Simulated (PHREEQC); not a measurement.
PHREEQC input (ion-association model, phreeqc.dat):

```
SOLUTION 1
  temp 10
  units mmol/kgw
  pH 7 charge
  Cl 12.4
  Cu(2) 6.2
  S(6) 38
  B 1.4
END
```

Output (species under 1e-10 mol/kgw left out):

```
Initial solution 1.

-----------------------------Solution composition------------------------------

	Elements           Molality       Moles

	B                 1.400e-03   1.400e-03
	Cl                1.240e-02   1.240e-02
	Cu(2)             6.200e-03   6.200e-03
	S(6)              3.800e-02   3.800e-02

----------------------------Description of solution----------------------------

                                       pH  =   1.348      Charge balance
                                       pe  =   4.000
    Specific Conductance (µS/cm,  10°C)  = 13343
                        Density (g/cm³)  =   1.00311
                               Volume (L)  =   1.00153
                        Activity of water  =   0.998
                 Ionic strength (mol/kgw)  =   8.014e-02
                       Mass of water (kg)  =   1.000e+00
                 Total alkalinity (eq/kg)  =  -7.600e-02
                       Temperature (°C)  =  10.00
                  Electrical balance (eq)  =   6.749e-12
 Percent error, 100*(Cat-|An|)/(Cat+|An|)  =   0.00
                               Iterations  =   8
                                  Total H  = 1.110926e+02
                                  Total O  = 5.566242e+01

----------------------------Distribution of species----------------------------

                                               Log       Log       Log    mole V
   Species          Molality    Activity  Molality  Activity     Gamma  cm³/mol

   H+              5.354e-02   4.484e-02    -1.271    -1.348    -0.077      0.00
   H2O             5.551e+01   9.981e-01     1.744    -0.001     0.000     18.02
B             1.400e-03
   H3BO3           1.400e-03   1.426e-03    -2.854    -2.846     0.008     37.81
Cl            1.240e-02
   Cl-             1.237e-02   9.732e-03    -1.908    -2.012    -0.104     17.58
   CuCl+           2.857e-05   2.254e-05    -4.544    -4.647    -0.103      5.79
   CuCl2           9.751e-08   9.933e-08    -7.011    -7.003     0.008      8.95
Cu(2)         6.200e-03
   Cu+2            4.300e-03   1.865e-03    -2.367    -2.729    -0.363    -26.04
   CuSO4           1.871e-03   1.906e-03    -2.728    -2.720     0.008     10.72
   CuCl+           2.857e-05   2.254e-05    -4.544    -4.647    -0.103      5.79
   CuCl2           9.751e-08   9.933e-08    -7.011    -7.003     0.008      8.95
   CuOH+           5.261e-10   4.151e-10    -9.279    -9.382    -0.103     (0)
S(6)          3.800e-02
   HSO4-           2.246e-02   1.793e-02    -1.649    -1.746    -0.098     39.10
   SO4-2           1.367e-02   5.583e-03    -1.864    -2.253    -0.389     12.56
   CuSO4           1.871e-03   1.906e-03    -2.728    -2.720     0.008     10.72

------------------------------Saturation indices-------------------------------

  Phase               SI** log IAP   log K(283 K,   1 atm)

  H2(g)           -10.72    -13.78   -3.05  H2
  H2O(g)           -1.91     -0.00    1.91  H2O
  O2(g)           -67.16    -69.92   -2.77  O2

**For a gas, SI = log10(fugacity). Fugacity = pressure * phi / 1 atm.
  For ideal gases, phi = 1.
```

Precipitation was switched off in this run. Complexes and solids missing from the database can't appear. Away from 25 °C the constants follow the database's enthalpies or fits; those with neither stay at their 25 °C values. Rows of some solids may be left out of the saturation table. The pe isn't typed and stays at its default of 4, so the indices of metals, sulfur and redox gases mean little. Solids whose constants lack an enthalpy keep their 25 °C log K in the table.
